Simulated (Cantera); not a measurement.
A perfectly stirred reactor is fed with C₂H₄ : O₂ : N₂ = 1 : 4.17 : 15.7 (molar parts), at 7.11 atm; it is adiabatic with a 350 K inlet, and is followed from long to short residence time, starting on the burning branch (τ in s: 0.023, 0.012, 0.0065, 0.0035, 0.0019, 0.00099, 0.00053, 0.00028, 0.00015, 8.1e-05, 4.3e-05, 2.3e-05).

Cantera simulation using GRI-Mech 3.0 (53 species, 325 reactions); the numbers are that mechanism's predictions, not measurements. GRI-Mech 3.0 was tuned for natural gas; its chemistry of ethylene as a main component is partial and can be far from experiment.

One state of this run: T (K) = 2001; x C₂H₄ = 7.00e-5; x O₂ = 0.0590; x NO₂ = 1.79e-7; x N₂O = 2.15e-6; x CH₃ = 7.07e-6. x: mole fraction; the columns are a selection and need not sum to one.

### Question
Which value of τ (s) does it belong to?
A. 0.012
B. 0.00028
C. 2.3e-5
D. 0.0019

### Answer
B, 0.00028
